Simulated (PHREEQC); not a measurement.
Model water analysis in mg/L, 20 °C, pH 3.04, pe 9.2:

| constituent | mg/L |
|---|---|
| Na | 57.5 |
| K | 1 |
| Ca | 35 |
| Mg | 73.8 |
| Cl | 99.8 |
| S(6) as SO4 | 528 |
| Fe(3) | 44.9 |
| Pb | 13.5 |

Valence states are taken as typed.

All values are PHREEQC results (ion-association model, phreeqc.dat), not measurements.

**Question.** Give the saturation index SI = log(IAP/K) of Hematite (Fe2O3), Gypsum (CaSO4:2H2O), Jarosite-K (KFe3(SO4)2(OH)6), Anglesite (PbSO4), Goethite (FeOOH), Fe(OH)3(a) (Fe(OH)3), before anything precipitates. Which could form?

**Answer.** Hematite +12.46; Gypsum -1.43; Jarosite-K +3.01; Anglesite +0.50; Goethite +5.24; Fe(OH)3(a) -0.47. Supersaturated: Hematite, Jarosite-K, Anglesite, Goethite. (pH 3.04.)

A positive SI says that a solid can form, not how fast.
